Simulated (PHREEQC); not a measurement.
Part of a PHREEQC output (ion-association model, phreeqc.dat) (species under 1e-09 mol/kgw left out):

```
Initial solution 1.

-----------------------------Solution composition------------------------------

	Elements           Molality       Moles

	B                 5.500e-04   5.500e-04
	F                 6.022e-01   6.022e-01
	N(5)              5.100e-03   5.100e-03
	Si                9.500e-02   9.500e-02

----------------------------Description of solution----------------------------

                                       pH  =   0.814      Charge balance
                                       pe  =   4.000
    Specific Conductance (µS/cm,  25°C)  = 52306
                        Density (g/cm³)  =   1.00689
                               Volume (L)  =   1.00772
                        Activity of water  =   0.994
                 Ionic strength (mol/kgw)  =   2.909e-01
                       Mass of water (kg)  =   1.000e+00
                 Total alkalinity (eq/kg)  =  -6.073e-01
                       Temperature (°C)  =  25.00
                  Electrical balance (eq)  =  -5.690e-15
 Percent error, 100*(Cat-|An|)/(Cat+|An|)  =  -0.00
                               Iterations  =   9
                                  Total H  = 1.112381e+02
                                  Total O  = 5.552154e+01

----------------------------Distribution of species----------------------------

                                               Log       Log       Log    mole V
   Species          Molality    Activity  Molality  Activity     Gamma  cm³/mol

   H+              1.959e-01   1.534e-01    -0.708    -0.814    -0.106      0.00
   H2O             5.551e+01   9.944e-01     1.744    -0.002     0.000     18.07
B             5.500e-04
   BF4-            5.421e-04   3.980e-04    -3.266    -3.400    -0.134     (0)
   BF3OH-          6.231e-06   4.575e-06    -5.205    -5.340    -0.134     (0)
   H3BO3           1.449e-06   1.550e-06    -5.839    -5.810     0.029     39.23
   BF2(OH)2-       2.661e-07   1.954e-07    -6.575    -6.709    -0.134     (0)
F             6.022e-01
   SiF6-2          9.500e-02   2.479e-02    -1.022    -1.606    -0.583     44.49
   HF              2.978e-02   3.185e-02    -1.526    -1.497     0.029     12.50
   BF4-            5.421e-04   3.980e-04    -3.266    -3.400    -0.134     (0)
   F-              2.046e-04   1.384e-04    -3.689    -3.859    -0.170     -0.84
   HF2-            2.303e-05   1.691e-05    -4.638    -4.772    -0.134     22.54
   BF3OH-          6.231e-06   4.575e-06    -5.205    -5.340    -0.134     (0)
   BF2(OH)2-       2.661e-07   1.954e-07    -6.575    -6.709    -0.134     (0)
N(5)          5.100e-03
   NO3-            5.100e-03   3.373e-03    -2.292    -2.472    -0.180     29.99
Si            9.500e-02
   SiF6-2          9.500e-02   2.479e-02    -1.022    -1.606    -0.583     44.49
   H4SiO4          3.846e-06   4.112e-06    -5.415    -5.386     0.029     52.08

------------------------------Saturation indices-------------------------------

  Phase               SI** log IAP   log K(298 K,   1 atm)

  Chalcedony       -1.83     -5.38   -3.55  SiO2
  H2(g)            -9.68    -12.78   -3.10  H2
  H2O(g)           -1.51     -0.00    1.50  H2O
  O2(g)           -63.94    -66.83   -2.89  O2
  Quartz           -1.40     -5.38   -3.98  SiO2
  SiO2(a)          -2.67     -5.38   -2.71  SiO2

**For a gas, SI = log10(fugacity). Fugacity = pressure * phi / 1 atm.
  For ideal gases, phi = 1.
```

Q: What share of the F does its main species hold, and what mean charge does dissolved F carry?

A: SiF6-2 holds 95 % of the F; over all its species the charge per F is -0.32.

Precipitation was switched off in this run. SiF6-2 is the database's only silicon fluoride. Real BF4- forms and hydrolyses slowly; the run takes it at equilibrium. Rows of some solids may be left out of the saturation table. The pe isn't typed and stays at its default of 4, so the indices of metals, sulfur and redox gases mean little. The printed conductance leaves out ions that have no diffusion coefficient in the database.
